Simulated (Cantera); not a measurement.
Source: NASA polynomial tables (part measured, part estimated), evaluated in Cantera. Values are per mole of reaction as written; species without (g) are pure solids or liquids, kept so even where they would boil at 1 bar.

N2(g) + Cr2O3 ⇌ 2 CrN + O3(g)

```
T (K)  ΔH° (kJ)  ΔS° (J/K)  ΔG° (kJ)  log10 K
-----  --------  ---------  --------  -------
848      1042.2       41.2    1007.3   -62.04
873      1042.3       41.3    1006.2   -60.21
898      1042.3       41.3    1005.2   -58.47
923      1042.4       41.4    1004.2   -56.83
948      1042.4       41.4    1003.1   -55.27
973         [?]        [?]       [?]      [?]
998      1042.5       41.5    1001.1   -52.39
1023        [?]        [?]       [?]      [?]
```

Some entries are withheld; supply them.


- 973, ΔH° (kJ): 1042.5
- 973, ΔS° (J/K): 41.5
- 973, ΔG° (kJ): 1002.1
- 973, log10 K: -53.80
- 1023, ΔH° (kJ): 1042.6
- 1023, ΔS° (J/K): 41.6
- 1023, ΔG° (kJ): 1000.0
- 1023, log10 K: -51.06
